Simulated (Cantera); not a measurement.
A Cantera script and what it prints.

```python
import numpy as np
import cantera as ct

gas_names = """
    H HNO HNO2 HNO3 HO2 H2 H2O H2O2 N NH NH2 NH3 NH2OH NO NO2 NO3 N2 N2H2 N2H4 N2O O OH O2 O3 Si SiH
    SiH2 SiH3 SiH4 SiN SiO SiO2 Si2 Si2N Si3
""".split()
cond_names = """
    H2O(s) H2O(L) Si(cr) Si(L) SiO2(Lqz) SiO2(hqz) SiO2(L) Si2N2O(s) Si3N4(a)
""".split()


# ... load() reads the species with a 1 bar reference pressure and builds the phases ...
atoms = {
    'Si2H6': {'Si': 2, 'H': 6},
    'NO': {'N': 1, 'O': 1},
    'H2': {'H': 2},
}
top_T = {'Si2N2O(s)': 2100, 'Si3N4(a)': 2400}  # K; cautious upper limits of use, not melting points


# ... equilibrate(T, P, feed) seeds the gas with the atoms and calls Mixture.equilibrate('TP', solver="vcs", rtol=1e-11, max_steps=5000) ...
results = []
P = 133.322  # Pa
for T in [1348, 1398, 1448, 1498, 1548, 1598, 1648, 1698, 1748, 1798, 1848, 1898, 1948]:
    for m in [1.2, 1.4, 1.8, 2.2, 2.7, 3.3, 4, 5, 6.1]:
        feed = {'Si2H6': 1, 'NO': m, 'H2': 0.21}  # mol
        mix = equilibrate(T, P, feed)
        results.append((T, P, feed, dict(zip(mix.species_names, mix.species_moles))))

for T, P, feed, n in results:
    print(f"{T:7g} {feed['NO']:10.4g}  " + (" + ".join(c for c in cond_names if n.get(c, 0) > 1e-12) or "gas only"))
```

Result:

```
   1348        1.2  Si(cr) + SiO2(hqz) + Si2N2O(s)
   1348        1.4  Si(cr) + SiO2(hqz) + Si2N2O(s)
   1348        1.8  SiO2(hqz) + Si2N2O(s)
   1348        2.2  SiO2(hqz) + Si2N2O(s)
   1348        2.7  SiO2(hqz) + Si2N2O(s)
   1348        3.3  SiO2(hqz) + Si2N2O(s)
   1348          4  SiO2(hqz)
   1348          5  SiO2(hqz)
   1348        6.1  SiO2(hqz)
   1398        1.2  Si(cr) + SiO2(hqz) + Si2N2O(s)
   1398        1.4  Si(cr) + SiO2(hqz) + Si2N2O(s)
   1398        1.8  SiO2(hqz) + Si2N2O(s)
   1398        2.2  SiO2(hqz) + Si2N2O(s)
   1398        2.7  SiO2(hqz) + Si2N2O(s)
   1398        3.3  SiO2(hqz) + Si2N2O(s)
   1398          4  SiO2(hqz)
   1398          5  SiO2(hqz)
   1398        6.1  SiO2(hqz)
   1448        1.2  Si(cr) + SiO2(hqz) + Si2N2O(s)
   1448        1.4  SiO2(hqz) + Si2N2O(s)
   1448        1.8  SiO2(hqz) + Si2N2O(s)
   1448        2.2  SiO2(hqz) + Si2N2O(s)
   1448        2.7  SiO2(hqz) + Si2N2O(s)
   1448        3.3  SiO2(hqz) + Si2N2O(s)
   1448          4  SiO2(hqz)
   1448          5  SiO2(hqz)
   1448        6.1  SiO2(hqz)
   1498        1.2  Si(cr) + Si2N2O(s)
   1498        1.4  SiO2(hqz) + Si2N2O(s)
   1498        1.8  SiO2(hqz) + Si2N2O(s)
   1498        2.2  SiO2(hqz) + Si2N2O(s)
   1498        2.7  SiO2(hqz) + Si2N2O(s)
   1498        3.3  SiO2(hqz) + Si2N2O(s)
   1498          4  SiO2(hqz)
   1498          5  SiO2(hqz)
   1498        6.1  SiO2(hqz)
   1548        1.2  Si(cr) + Si2N2O(s)
   1548        1.4  SiO2(hqz) + Si2N2O(s)
   1548        1.8  SiO2(hqz) + Si2N2O(s)
   1548        2.2  SiO2(hqz) + Si2N2O(s)
   1548        2.7  SiO2(hqz) + Si2N2O(s)
   1548        3.3  SiO2(hqz) + Si2N2O(s)
   1548          4  SiO2(hqz)
   1548          5  SiO2(hqz)
   1548        6.1  SiO2(hqz)
   1598        1.2  Si(cr) + Si2N2O(s)
   1598        1.4  Si2N2O(s)
   1598        1.8  Si2N2O(s)
   1598        2.2  SiO2(hqz)
   1598        2.7  SiO2(hqz)
   1598        3.3  SiO2(hqz)
   1598          4  SiO2(hqz)
   1598          5  SiO2(hqz)
   1598        6.1  SiO2(hqz)
   1648        1.2  Si(cr) + Si2N2O(s)
   1648        1.4  Si(cr) + Si2N2O(s)
   1648        1.8  Si2N2O(s)
   1648        2.2  SiO2(hqz)
   1648        2.7  SiO2(hqz)
   1648        3.3  SiO2(hqz)
   1648          4  SiO2(hqz)
   1648          5  SiO2(hqz)
   1648        6.1  SiO2(hqz)
   1698        1.2  Si(L)
   1698        1.4  Si(L)
   1698        1.8  Si(L)
   1698        2.2  SiO2(L)
   1698        2.7  SiO2(L)
   1698        3.3  SiO2(L)
   1698          4  SiO2(L)
   1698          5  SiO2(L)
   1698        6.1  SiO2(L)
   1748        1.2  Si(L)
   1748        1.4  Si(L)
   1748        1.8  Si(L)
   1748        2.2  SiO2(L)
   1748        2.7  SiO2(L)
   1748        3.3  SiO2(L)
   1748          4  SiO2(L)
   1748          5  SiO2(L)
   1748        6.1  SiO2(L)
   1798        1.2  Si(L)
   1798        1.4  Si(L)
   1798        1.8  Si(L)
   1798        2.2  SiO2(L)
   1798        2.7  SiO2(L)
   1798        3.3  SiO2(L)
   1798          4  SiO2(L)
   1798          5  SiO2(L)
   1798        6.1  SiO2(L)
   1848        1.2  Si(L)
   1848        1.4  Si(L)
   1848        1.8  Si(L)
   1848        2.2  SiO2(L)
   1848        2.7  SiO2(L)
   1848        3.3  SiO2(L)
   1848          4  SiO2(L)
   1848          5  SiO2(L)
   1848        6.1  SiO2(L)
   1898        1.2  Si(L)
   1898        1.4  Si(L)
   1898        1.8  Si(L)
   1898        2.2  SiO2(L)
   1898        2.7  SiO2(L)
   1898        3.3  SiO2(L)
   1898          4  SiO2(L)
   1898          5  SiO2(L)
   1898        6.1  SiO2(L)
   1948        1.2  Si(L)
   1948        1.4  Si(L)
   1948        1.8  Si(L)
   1948        2.2  gas only
   1948        2.7  SiO2(L)
   1948        3.3  SiO2(L)
   1948          4  SiO2(L)
   1948          5  SiO2(L)
   1948        6.1  SiO2(L)
```

These are equilibrium values from Cantera (NASA tables, ideal gas, pure condensed phases), not measurements of a reactor. The feed counts by its element totals alone. Mutual solubility and eutectic melting of coexisting phases are not modelled. The tables hold silica as quartz up to 1696 K and as liquid above; real silica turns to tridymite and cristobalite and melts near 1996 K.
